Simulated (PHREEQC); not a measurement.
Part of a PHREEQC output (ion-association model, phreeqc.dat) (species under 1e-09 mol/kgw left out):

```
Initial solution 1.

-----------------------------Solution composition------------------------------

	Elements           Molality       Moles

	Cl                1.300e-03   1.300e-03
	N(-3)             2.400e-03   2.400e-03
	Na                1.300e-03   1.300e-03
	S(6)              2.400e-03   2.400e-03

----------------------------Description of solution----------------------------

                                       pH  =   2.713      Charge balance
                                       pe  =   4.000
    Specific Conductance (µS/cm,  25°C)  = 1313
                        Density (g/cm³)  =   0.99729
                               Volume (L)  =   1.00307
                        Activity of water  =   1.000
                 Ionic strength (mol/kgw)  =   7.805e-03
                       Mass of water (kg)  =   1.000e+00
                 Total alkalinity (eq/kg)  =  -2.400e-03
                       Temperature (°C)  =  25.00
                  Electrical balance (eq)  =  -7.806e-18
 Percent error, 100*(Cat-|An|)/(Cat+|An|)  =  -0.00
                               Iterations  =   7
                                  Total H  = 1.110244e+02
                                  Total O  = 5.551582e+01

----------------------------Distribution of species----------------------------

                                               Log       Log       Log    mole V
   Species          Molality    Activity  Molality  Activity     Gamma  cm³/mol

   H+              2.105e-03   1.939e-03    -2.677    -2.713    -0.036      0.00
   H2O             5.551e+01   9.998e-01     1.744    -0.000     0.000     18.07
Cl            1.300e-03
   Cl-             1.300e-03   1.184e-03    -2.886    -2.927    -0.041     18.13
N(-3)         2.400e-03
   NH4+            2.357e-03   2.140e-03    -2.628    -2.670    -0.042     18.01
   NH4SO4-         4.316e-05   3.934e-05    -4.365    -4.405    -0.040     37.68
Na            1.300e-03
   Na+             1.291e-03   1.178e-03    -2.889    -2.929    -0.040     -1.40
   NaSO4-          9.220e-06   8.429e-06    -5.035    -5.074    -0.039     14.22
S(6)          2.400e-03
   SO4-2           2.052e-03   1.427e-03    -2.688    -2.845    -0.158     14.73
   HSO4-           2.952e-04   2.691e-04    -3.530    -3.570    -0.040     40.33
   NH4SO4-         4.316e-05   3.934e-05    -4.365    -4.405    -0.040     37.68
   NaSO4-          9.220e-06   8.429e-06    -5.035    -5.074    -0.039     14.22

------------------------------Saturation indices-------------------------------

  Phase               SI** log IAP   log K(298 K,   1 atm)

  H2(g)           -13.47    -16.58   -3.10  H2
  H2O(g)           -1.50     -0.00    1.50  H2O
  Halite           -7.43     -5.86    1.57  NaCl
  NH3(g)          -11.00     -9.20    1.80  NH3
  O2(g)           -56.34    -59.23   -2.89  O2

**For a gas, SI = log10(fugacity). Fugacity = pressure * phi / 1 atm.
  For ideal gases, phi = 1.
```

Q: What share of the S does its main species hold, and what mean charge does dissolved S carry?

A: SO4-2 holds 86 % of the S; over all its species the charge per S is -1.86.

Precipitation was switched off in this run. Complexes and solids missing from the database can't appear. Rows of some solids may be left out of the saturation table. The pe isn't typed and stays at its default of 4, so the indices of metals, sulfur and redox gases mean little.
